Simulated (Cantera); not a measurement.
**Counterflow diffusion flame**

A counterflow diffusion flame at 0.890 bar, nozzles 20 mm apart: fuel side C2H6 = 1 (molar parts) at 525 K, oxidiser side O2 : N2 = 0.21 : 0.79 (molar parts) at 700 K, fuel mass flux 1.3 times the oxidiser's; mixture-averaged transport, no radiation.

Cantera simulation using GRI-Mech 3.0 (53 species, 325 reactions); the numbers are that mechanism's predictions, not measurements. GRI-Mech 3.0 has no aromatics or soot, which form on the fuel side of real flames. The maximum strain rate includes the flame's own expansion and is several times the mean.

| oxidiser flux (kg/m²/s) | max strain (1/s) | mean strain (1/s) | T max (K) | peak x OH | peak x H | peak x NO | peak x CO | peak x C2H2 |
|---|---|---|---|---|---|---|---|---|
| 0.22 | 272 | 48.3 | 2176 | 0.0102 | 0.00606 | 0.000346 | 0.0745 | 0.0466 |
| 0.32 | 385 | 70.2 | 2152 | 0.0101 | 0.00649 | 0.000318 | 0.0737 | 0.0447 |
| 0.45 | 527 | 98.7 | 2131 | 0.0100 | 0.00687 | 0.000291 | 0.0729 | 0.0428 |
| 0.63 | 717 | 138 | 2112 | 0.00989 | 0.00725 | 0.000264 | 0.0725 | 0.0409 |
| 0.9 | 994 | 197 | 2091 | 0.00970 | 0.00761 | 0.000233 | 0.0722 | 0.0388 |
| 1.3 | 1390 | 285 | 2065 | 0.00937 | 0.00788 | 0.000197 | 0.0720 | 0.0362 |
| 1.8 | 1870 | 395 | 2040 | 0.00897 | 0.00802 | 0.000163 | 0.0722 | 0.0335 |
| 2.6 | 2600 | 570 | 2005 | 0.00836 | 0.00800 | 0.000122 | 0.0730 | 0.0296 |
| 3.6 | 3490 | 790 | 1970 | 0.00767 | 0.00778 | 8.71e-5 | 0.0744 | 0.0257 |
| 5.2 | 4860 | 1140 | 1916 | 0.00656 | 0.00707 | 4.87e-5 | 0.0766 | 0.0199 |
x: mole fraction; the columns are a selection and need not sum to one.
